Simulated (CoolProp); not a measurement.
A single-stage vapour-compression cycle with the fluid: evaporating at 308.15 K (dew point), condensing at 336.15 K (bubble point), superheat 0 K, subcooling 5 K, compressor efficiency 0.7, no pressure losses. The same conditions are run with several fluids, on thermodynamics alone (safety and materials aside).

The numbers come from the reference Helmholtz-energy equation of state of each fluid (cyclopropane: Polt 1992; 1-butene: Lemmon 2005; carbonyl sulfide: Lemmon 2006; R1336mzz(Z): McLinden 2020; hydrogen sulfide: Lemmon 2006; 1,2-dichloroethane: Thol 2015) in CoolProp. The equations of Platzer and Polt are older, rougher fits.

**Question.** Rank cyclopropane, 1-butene, carbonyl sulfide, R1336mzz(Z), hydrogen sulfide, 1,2-dichloroethane by cooling COP, highest first.

**Answer.** 1,2-dichloroethane (7.38), R1336mzz(Z) (7.01), 1-butene (6.95), cyclopropane (6.84), carbonyl sulfide (6.52), hydrogen sulfide (6.33)

```tsv
fluid	pressure ratio	discharge temperature (K)	refrigerating effect (kJ/kg)	volumetric capacity (kJ/m³)
cyclopropane	1.91	350.2	331	6050
1-butene	2.05	340.9	293	2860
carbonyl sulfide	1.82	361.7	199	9450
R1336mzz(Z)	2.50	336.1	135	977
hydrogen sulfide	1.81	370.4	337	14600
1,2-dichloroethane	3.06	359.3	319	207
```

The compression ends wet for: R1336mzz(Z).
